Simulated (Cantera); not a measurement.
# Ti(NMe₂)₄ + N₂ + H₂ (titanium nitride, carbide and oxide coatings)

Input: 1 mol Ti(NMe₂)₄, 0.2 mol N₂, 10 mol H₂.

These are equilibrium values from Cantera (NASA tables, ideal gas, pure condensed phases), not measurements of a reactor. Candidate condensed phases: C, C₆H₆, C₇H₈, C₈H₁₈, Ti, TiC, TiN; 93 gas species. The feed counts by its element totals alone. Mutual solubility and eutectic melting of coexisting phases are not modelled. TiN, TiC: taken at fixed stoichiometry. Condensed phases not in the tables: solid solutions among these carbides, nitrides and lower oxides. Kinetics and transport are ignored.

Stable condensed phases:

```
T in °C \ P in Pa
             10     32    100    320   1000   3200  10000  32000 100000
   1552       A      A      A      A      A      A      A      A      A
   1502       A      A      A      A      A      A      A      A      A
   1452       A      A      A      A      A      A      A      A      A
   1402       A      A      A      A      A      A      A      A      A
   1352       A      A      A      A      A      A      A      A      B
   1302       A      A      A      A      A      A      A      C      B
   1252       A      A      A      A      A      A      A      B      B
   1202       A      A      A      A      A      A      B      B      B
   1152       A      A      A      A      A      C      B      B      B
   1102       A      A      A      A      A      B      B      B      B
   1052       A      A      A      A      B      B      B      B      B
   1002       A      A      A      B      B      B      B      B      B
```

A: C + TiC; B: C + TiN; C: C + TiC + TiN.
